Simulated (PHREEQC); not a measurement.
Part of a PHREEQC output (ion-association model, phreeqc.dat) (species under 1e-09 mol/kgw left out):

```
Initial solution 1.

-----------------------------Solution composition------------------------------

	Elements           Molality       Moles

	N(-3)             9.700e-01   9.700e-01
	Na                3.600e-03   3.600e-03
	S(6)              9.700e-01   9.700e-01
	Si                1.800e-03   1.800e-03

----------------------------Description of solution----------------------------

                                       pH  =   0.627      Charge balance
                                       pe  =   4.000
    Specific Conductance (µS/cm,  25°C)  = 132080
                        Density (g/cm³)  =   1.05448
                               Volume (L)  =   1.05446
                        Activity of water  =   0.964
                 Ionic strength (mol/kgw)  =   1.320e+00
                       Mass of water (kg)  =   1.000e+00
                 Total alkalinity (eq/kg)  =  -9.664e-01
                       Temperature (°C)  =  25.00
                  Electrical balance (eq)  =   1.687e-12
 Percent error, 100*(Cat-|An|)/(Cat+|An|)  =   0.00
                               Iterations  =  10
                                  Total H  = 1.158660e+02
                                  Total O  = 5.939342e+01

----------------------------Distribution of species----------------------------

                                               Log       Log       Log    mole V
   Species          Molality    Activity  Molality  Activity     Gamma  cm³/mol

   H+              3.207e-01   2.360e-01    -0.494    -0.627    -0.133      0.00
   H2O             5.551e+01   9.640e-01     1.744    -0.016     0.000     18.07
N(-3)         9.700e-01
   NH4+            8.213e-01   4.102e-01    -0.086    -0.387    -0.302     18.60
   NH4SO4-         1.487e-01   1.264e-01    -0.828    -0.898    -0.071     41.84
Na            3.600e-03
   Na+             3.155e-03   2.380e-03    -2.501    -2.623    -0.122     -0.15
   NaSO4-          4.448e-04   2.853e-04    -3.352    -3.545    -0.193     24.48
S(6)          9.700e-01
   HSO4-           6.457e-01   5.487e-01    -0.190    -0.261    -0.071     41.22
   SO4-2           1.752e-01   2.392e-02    -0.757    -1.621    -0.865     18.73
   NH4SO4-         1.487e-01   1.264e-01    -0.828    -0.898    -0.071     41.84
   NaSO4-          4.448e-04   2.853e-04    -3.352    -3.545    -0.193     24.48
Si            1.800e-03
   H4SiO4          1.800e-03   2.440e-03    -2.745    -2.613     0.132     52.08

------------------------------Saturation indices-------------------------------

  Phase               SI** log IAP   log K(298 K,   1 atm)

  Chalcedony        0.97     -2.58   -3.55  SiO2
  H2(g)            -9.30    -12.40   -3.10  H2
  H2O(g)           -1.52     -0.02    1.50  H2O
  NH3(g)          -10.80     -9.00    1.80  NH3
  O2(g)           -64.71    -67.60   -2.89  O2
  Quartz            1.40     -2.58   -3.98  SiO2
  SiO2(a)           0.13     -2.58   -2.71  SiO2

**For a gas, SI = log10(fugacity). Fugacity = pressure * phi / 1 atm.
  For ideal gases, phi = 1.
```

Question: What share of the Na does its main species hold, and what mean charge does dissolved Na carry?

Answer: Na+ holds 88 % of the Na; over all its species the charge per Na is 0.75.

No solid was allowed to form. The solution is supersaturated, for example in SiO2(a), Quartz (slow to form), so a real one may precipitate; this is no full list. Ionic strength above about 0.7 mol/kgw puts this run outside the model's range. Rows of some solids may be left out of the saturation table. The pe isn't typed and stays at its default of 4, so the indices of metals, sulfur and redox gases mean little. The printed conductance leaves out ions that have no diffusion coefficient in the database.
